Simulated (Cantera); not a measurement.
Cantera run, input and output.

```python
import numpy as np
import cantera as ct

gas = ct.Solution("gri30.yaml")
gas.TPX = 450, 15000, {'C2H4': 1, 'O2': 3.95, 'N2': 13}
flame = ct.FreeFlame(gas, width=0.15)
flame.set_refine_criteria(ratio=3, slope=0.08, curve=0.16)
flame.transport_model = "mixture-averaged"
flame.solve(loglevel=0, auto=True)
z, T = flame.grid, flame.T
thick = (T[-1] - T[0]) / np.gradient(T, z).max()
show = ['C2H4', 'O2', 'CH2', 'C2H2', 'HCO', 'H2O2']
print(f"laminar burning velocity  {flame.velocity[0] * 100:.3f} cm/s")
print(f"burnt temperature         {T[-1]:.1f} K")
print(f"thermal thickness         {thick * 1e3:.4f} mm")
print(f"grid points               {len(z)}")
z0 = z[flame.heat_release_rate.argmax()]
print(f"{'z/mm':>9s}{'T/K':>9s}{'u/(m/s)':>9s}" + "".join(f"{s:>11s}" for s in show))
rows = []
for k in (-3, -2, -1.5, -1, -0.5, -0.25, 0, 0.25, 0.5, 1, 2, 4, 8):
    zz = z0 + k * thick
    rows.append([k * thick, np.interp(zz, z, T), np.interp(zz, z, flame.velocity),
                 *(np.interp(zz, z, flame.X[gas.species_index(s)]) for s in show)])
    print(f"{rows[-1][0] * 1e3:9.3f}{rows[-1][1]:9.1f}{rows[-1][2]:9.3f}" + "".join(f"{x:11.3e}" for x in rows[-1][3:]))
```

Output:

```
laminar burning velocity  179.562 cm/s
burnt temperature         2264.9 K
thermal thickness         1.5053 mm
grid points               168
     z/mm      T/K  u/(m/s)       C2H4         O2        CH2       C2H2        HCO       H2O2
   -4.516    450.0    1.796  5.570e-02  2.200e-01  2.231e-18  2.895e-10  9.317e-14  9.937e-10
   -3.011    450.1    1.797  5.568e-02  2.199e-01  4.012e-15  9.245e-09  9.210e-12  2.396e-08
   -2.258    450.6    1.800  5.564e-02  2.198e-01  4.201e-13  9.956e-08  1.633e-10  2.023e-07
   -1.505    459.6    1.840  5.539e-02  2.188e-01  1.527e-10  2.508e-06  6.364e-09  3.041e-06
   -0.753    689.1    2.794  4.812e-02  2.013e-01  1.289e-06  1.592e-04  3.207e-06  2.878e-05
   -0.376   1097.0    4.523  3.024e-02  1.654e-01  1.441e-05  7.417e-04  5.329e-05  3.689e-05
    0.000   1498.6    6.276  9.097e-03  1.229e-01  4.645e-05  1.195e-03  1.294e-04  5.904e-06
    0.376   1695.0    7.149  9.597e-04  9.512e-02  2.858e-05  3.373e-04  5.713e-05  2.700e-07
    0.753   1743.3    7.355  4.169e-05  8.228e-02  3.251e-06  2.098e-05  6.487e-06  1.198e-07
    1.505   1771.4    7.445  4.424e-08  7.278e-02  1.392e-08  2.689e-08  4.975e-08  1.085e-07
    3.011   1805.8    7.549  1.652e-12  6.691e-02  3.621e-12  1.243e-12  1.613e-08  9.749e-08
    6.021   1848.3    7.695  5.490e-17  6.428e-02  6.420e-16  5.999e-17  1.242e-08  8.239e-08
   12.042   1907.8    7.908  4.903e-23  6.305e-02  5.422e-18  1.767e-22  9.237e-09  6.414e-08
```

Cantera simulation using GRI-Mech 3.0 (53 species, 325 reactions); the numbers are that mechanism's predictions, not measurements. GRI-Mech 3.0 was tuned for natural gas; its chemistry of ethylene as a main component is partial and can be far from experiment. Burning velocities carry a grid error of a few per cent, more on coarse grids.
